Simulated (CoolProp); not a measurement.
The numbers come from the reference Helmholtz-energy equation of state, Akasaka 2012 in CoolProp.

Problem. For CF3OCH3 (HFE-143m), give the phase and the Z, cp (kJ/(kg K)), Joule-Thomson coefficient (K/MPa) at 7.15 °C and 7200 kPa; 98.05 °C and 5890 kPa.

Solution. 
- 7.15 °C and 7200 kPa: liquid; Z 0.263, cp 1.38, Joule-Thomson coefficient -0.219
- 98.05 °C and 5890 kPa: liquid; Z 0.229, cp 1.86, Joule-Thomson coefficient 1.07
